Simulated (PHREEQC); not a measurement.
PHREEQC input (ion-association model, phreeqc.dat):

```
SOLUTION 1
  temp 6.3
  units mol/kgw
  pH 7 charge
  S(6) 0.0428
  Fe(2) 0.042
  Cl 1.13
  Zn 0.44
  Na 0.11
  Li 0.14
END
```

Output:

```
Initial solution 1.

-----------------------------Solution composition------------------------------

	Elements           Molality       Moles

	Cl                1.130e+00   1.130e+00
	Fe(2)             4.200e-02   4.200e-02
	Li                1.400e-01   1.400e-01
	Na                1.100e-01   1.100e-01
	S(6)              4.280e-02   4.280e-02
	Zn                4.400e-01   4.400e-01

----------------------------Description of solution----------------------------

                                       pH  =   2.988      Charge balance
                                       pe  =   4.000
    Specific Conductance (µS/cm,   6°C)  = 38693
                        Density (g/cm³)  =   1.06655
                               Volume (L)  =   1.01147
                        Activity of water  =   0.971
                 Ionic strength (mol/kgw)  =   1.413e+00
                       Mass of water (kg)  =   1.000e+00
                 Total alkalinity (eq/kg)  =  -1.600e-03
                       Temperature (°C)  =   6.30
                  Electrical balance (eq)  =   1.917e-16
 Percent error, 100*(Cat-|An|)/(Cat+|An|)  =   0.00
                               Iterations  =   9
                                  Total H  = 1.110140e+02
                                  Total O  = 5.567742e+01

----------------------------Distribution of species----------------------------

                                               Log       Log       Log    mole V
   Species          Molality    Activity  Molality  Activity     Gamma  cm³/mol

   H+              1.390e-03   1.028e-03    -2.857    -2.988    -0.131      0.00
   OH-             3.535e-12   1.988e-12   -11.452   -11.702    -0.250     -2.91
   H2O             5.551e+01   9.713e-01     1.744    -0.013     0.000     18.02
Cl            1.130e+00
   Cl-             9.354e-01   5.627e-01    -0.029    -0.250    -0.221     18.09
   ZnCl+           5.438e-02   3.195e-02    -1.265    -1.496    -0.231    -42.28
   ZnCl3-          1.656e-02   9.730e-03    -1.781    -2.012    -0.231      4.32
   ZnCl4-2         1.486e-02   2.343e-03    -1.828    -2.630    -0.802    148.44
   ZnCl2           1.255e-02   1.737e-02    -1.901    -1.760     0.141    151.79
   FeCl+           6.002e-03   5.240e-03    -2.222    -2.281    -0.059     (0)
   ZnOHCl          6.467e-07   8.954e-07    -6.189    -6.048     0.141     (0)
Fe(2)         4.200e-02
   Fe+2            3.450e-02   6.746e-03    -1.462    -2.171    -0.709    -21.65
   FeCl+           6.002e-03   5.240e-03    -2.222    -2.281    -0.059     (0)
   FeSO4           1.486e-03   2.057e-03    -2.828    -2.687     0.141     45.63
   FeHSO4+         1.577e-05   1.377e-05    -4.802    -4.861    -0.059     (0)
   FeOH+           7.205e-10   4.541e-10    -9.142    -9.343    -0.201     (0)
   Fe(OH)2         4.652e-19   6.441e-19   -18.332   -18.191     0.141     (0)
   Fe(OH)3-        2.951e-26   1.860e-26   -25.530   -25.731    -0.201     (0)
H(0)          1.317e-17
   H2              6.587e-18   9.120e-18   -17.181   -17.040     0.141     28.63
Li            1.400e-01
   Li+             1.384e-01   9.205e-02    -0.859    -1.036    -0.177      0.01
   LiSO4-          1.575e-03   9.925e-04    -2.803    -3.003    -0.201     (0)
Na            1.100e-01
   Na+             1.086e-01   8.383e-02    -0.964    -1.077    -0.112     -1.12
   NaSO4-          1.418e-03   9.145e-04    -2.848    -3.039    -0.190     24.33
   NaOH            1.204e-23   1.667e-23   -22.919   -22.778     0.141     (0)
O(0)          0.000e+00
   O2              0.000e+00   0.000e+00   -64.905   -64.764     0.141     28.47
S(6)          4.280e-02
   ZnSO4           1.823e-02   2.525e-02    -1.739    -1.598     0.141     25.79
   SO4-2           1.784e-02   2.470e-03    -1.749    -2.607    -0.859     14.37
   LiSO4-          1.575e-03   9.925e-04    -2.803    -3.003    -0.201     (0)
   FeSO4           1.486e-03   2.057e-03    -2.828    -2.687     0.141     45.63
   NaSO4-          1.418e-03   9.145e-04    -2.848    -3.039    -0.190     24.33
   Zn(SO4)2-2      1.018e-03   5.911e-04    -2.992    -3.228    -0.236    -14.13
   HSO4-           1.945e-04   1.698e-04    -3.711    -3.770    -0.059     39.30
   FeHSO4+         1.577e-05   1.377e-05    -4.802    -4.861    -0.059     (0)
Zn            4.400e-01
   Zn+2            3.224e-01   5.084e-02    -0.492    -1.294    -0.802    -22.83
   ZnCl+           5.438e-02   3.195e-02    -1.265    -1.496    -0.231    -42.28
   ZnSO4           1.823e-02   2.525e-02    -1.739    -1.598     0.141     25.79
   ZnCl3-          1.656e-02   9.730e-03    -1.781    -2.012    -0.231      4.32
   ZnCl4-2         1.486e-02   2.343e-03    -1.828    -2.630    -0.802    148.44
   ZnCl2           1.255e-02   1.737e-02    -1.901    -1.760     0.141    151.79
   Zn(SO4)2-2      1.018e-03   5.911e-04    -2.992    -3.228    -0.236    -14.13
   ZnOHCl          6.467e-07   8.954e-07    -6.189    -6.048     0.141     (0)
   ZnOH+           1.329e-08   1.160e-08    -7.877    -7.936    -0.059     (0)
   Zn(OH)2         4.130e-13   5.718e-13   -12.384   -12.243     0.141     (0)
   Zn(OH)3-        1.958e-21   1.709e-21   -20.708   -20.767    -0.059     (0)
   Zn(OH)4-2       4.409e-31   2.560e-31   -30.356   -30.592    -0.236     (0)

------------------------------Saturation indices-------------------------------

  Phase               SI** log IAP   log K(279 K,   1 atm)

  H2(g)           -14.00    -17.04   -3.04  H2
  H2O(g)           -2.03     -0.01    2.02  H2O
  Halite           -2.88     -1.33    1.55  NaCl
  Melanterite      -2.40     -4.87   -2.47  FeSO4:7H2O
  O2(g)           -62.04    -64.76   -2.73  O2
  Zn(OH)2(e)       -6.84      4.66   11.50  Zn(OH)2

**For a gas, SI = log10(fugacity). Fugacity = pressure * phi / 1 atm.
  For ideal gases, phi = 1.
```

No solid was allowed to form. Ionic strength above about 0.7 mol/kgw puts this run outside the model's range. Complexes and solids missing from the database can't appear. Away from 25 °C the constants follow the database's enthalpies or fits; those with neither stay at their 25 °C values. Rows of some solids may be left out of the saturation table. The pe isn't typed and stays at its default of 4, so the indices of metals, sulfur and redox gases mean little. The printed conductance leaves out ions that have no diffusion coefficient in the database. Solids whose constants lack an enthalpy keep their 25 °C log K in the table.
